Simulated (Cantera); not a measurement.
Input (Python, Cantera) and output of one run.

```python
import numpy as np
import cantera as ct

gas_names = """
    H2O2 O3
""".split()
cond_names = """
    MgO(s) MgO(L) MgO2H2(s)
""".split()


# ... load() reads the species with a 1 bar reference pressure and builds the phases ...
species = {s.name: s for s in load("nasa_gas.yaml", gas_names) + load("nasa_condensed.yaml", cond_names)}
# Each term lists the table entries of one substance; the one whose range holds T is used.
reactions = {
    '3 MgO + 3 H2O2(g) = O3(g) + 3 Mg(OH)2':
        [(-3, ['MgO(s)', 'MgO(L)']), (-3, ['H2O2']), (1, ['O3']), (3, ['MgO2H2(s)'])],
}


def pick(names, T):
    return next(species[n] for n in names if species[n].thermo.min_temp <= T <= species[n].thermo.max_temp)


results = []
for label, terms in reactions.items():
    print(label)
    print("     T/K   dH/kJ  dS/(J/K)   dG/kJ   log10 K")
    for T in [300, 498, 548, 598, 648, 698, 748, 798, 848, 898, 948]:
        used = [(nu, pick(names, T)) for nu, names in terms]
        dH = sum(nu * s.thermo.h(T) for nu, s in used) / 1e6
        dS = sum(nu * s.thermo.s(T) for nu, s in used) / 1e3
        dG = dH - T * dS / 1e3
        logK = -dG * 1e6 / (ct.gas_constant * T * np.log(10))
        results.append((label, T, dH, dS, dG, logK, [s.name for _, s in used]))
        print(f"{T:8g} {dH:8.1f} {dS:8.1f} {dG:8.1f} {logK:8.2f}")
```

It prints:

```
3 MgO + 3 H2O2(g) = O3(g) + 3 Mg(OH)2
     T/K   dH/kJ  dS/(J/K)   dG/kJ   log10 K
     300   -419.5   -355.5   -312.9    54.48
     498   -409.6   -330.7   -244.9    25.69
     548   -406.6   -325.0   -228.5    21.78
     598   -403.6   -319.7   -212.4    18.56
     648   -400.5   -314.7   -196.6    15.85
     698   -397.5   -310.2   -181.0    13.54
     748   -394.4   -306.0   -165.5    11.56
     798   -391.4   -302.1   -150.3     9.84
     848   -388.4   -298.4   -135.3     8.34
     898   -385.3   -294.9   -120.5     7.01
     948   -382.3   -291.6   -105.8     5.83
```

Standard-state values (1 bar) from the NASA 1993 polynomials, evaluated with Cantera. Condensed species are held in their standard states even where they would react or evaporate.
